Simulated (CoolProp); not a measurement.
The fluid at 293.15 K and 0.00526 MPa expands adiabatically to 0.00036 MPa with isentropic efficiency 0.85. The same conditions are run with several fluids, on thermodynamics alone (safety and materials aside).

Model: reference Helmholtz-energy equation of state of each fluid (1,2-dichloroethane: Thol 2015; cyclopentane: Gedanitz 2015; R1234yf: Lemmon 2022; CH2F2 (R32): Tillner-Roth 1997; R142b: Lemmon 2006), in CoolProp.

Question: Rank 1,2-dichloroethane, cyclopentane, R1234yf, CH2F2 (R32), R142b by work (kJ/kg), highest first.

Answer: CH2F2 (R32) (81.5), cyclopentane (68.2), 1,2-dichloroethane (49.6), R142b (48.0), R1234yf (43.4)

| fluid | final temperature (K) | final phase | final density (kg/m³) |
|---|---|---|---|
| 1,2-dichloroethane | 242.7 | two-phase, vapour fraction 0.977 | 0.0181 |
| cyclopentane | 225.5 | gas | 0.0135 |
| R1234yf | 240.6 | gas | 0.0205 |
| CH2F2 (R32) | 184.2 | gas | 0.0122 |
| R142b | 229.9 | gas | 0.0189 |
